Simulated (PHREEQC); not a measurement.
1.6 mol of Pyrite (FeS2) reacts with 1 kg of water holding 0.41 mmol/kgw CaCl2 at 25 °C by the database's rate law, with log area 1.9 (m² per mol), exponents 0.67, 0.5 (O2) and -0.11 (H+). O2 is buffered at 0.21 atm. The system is closed to CO2. Solids allowed: Gypsum, Fe(OH)3(a). Others were left out.

Model: ion-association model, phreeqc.dat, run in PHREEQC.

| time (s) | pH | dissolved Fe (mol/kgw) | dissolved S (mol/kgw) |
|---|---|---|---|
| 562500 | 2.10 | 0.0136 | 0.0272 |
| 1120000 | 1.90 | 0.0257 | 0.0514 |
| 1690000 | 1.78 | 0.0373 | 0.0745 |
| 2250000 | 1.71 | 0.0484 | 0.0969 |
| 2810000 | 1.65 | 0.0593 | 0.119 |
| 3380000 | 1.60 | 0.0700 | 0.140 |
| 3940000 | 1.56 | 0.0805 | 0.161 |
| 4500000 | 1.53 | 0.0908 | 0.182 |
| 5060000 | 1.50 | 0.101 | 0.202 |
| 5620000 | 1.47 | 0.111 | 0.222 |
| 6190000 | 1.45 | 0.121 | 0.242 |
| 6750000 | 1.43 | 0.131 | 0.261 |
| 7310000 | 1.41 | 0.140 | 0.280 |
| 7880000 | 1.39 | 0.150 | 0.299 |
| 8440000 | 1.37 | 0.159 | 0.318 |
| 9000000 | 1.36 | 0.169 | 0.337 |

Species that the database lacks are ignored.
